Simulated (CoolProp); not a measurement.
A single-stage vapour-compression cycle with the fluid: evaporating at 267.15 K (dew point), condensing at 304.15 K (bubble point), superheat 10 K, subcooling 8 K, compressor efficiency 0.6, no pressure losses. The same conditions are run with several fluids, on thermodynamics alone (safety and materials aside).

Model: reference Helmholtz-energy equation of state of each fluid (R1224YDZ: Akasaka 2023; R1234yf: Lemmon 2022; hydrogen chloride: Thol 2018; R507A: Lemmon 2003; R410A: Lemmon 2003; R1336mzz(Z): McLinden 2020), in CoolProp. Blends and air are pseudo-pure fits.

| fluid | cooling COP | pressure ratio | discharge temperature (K) | refrigerating effect (kJ/kg) | volumetric capacity (kJ/m³) |
|---|---|---|---|---|---|
| R1224YDZ | 4.00 | 4.32 | 330.1 | 154 | 427 |
| R1234yf | 3.83 | 3.14 | 324.7 | 138 | 1890 |
| hydrogen chloride | 3.23 | 2.45 | 386.8 | 279 | 12100 |
| R507A | 3.68 | 2.91 | 330.3 | 136 | 3390 |
| R410A | 3.65 | 2.95 | 349.9 | 193 | 4560 |
| R1336mzz(Z) | 4.00 | 5.04 | 325.0 | 155 | 206 |
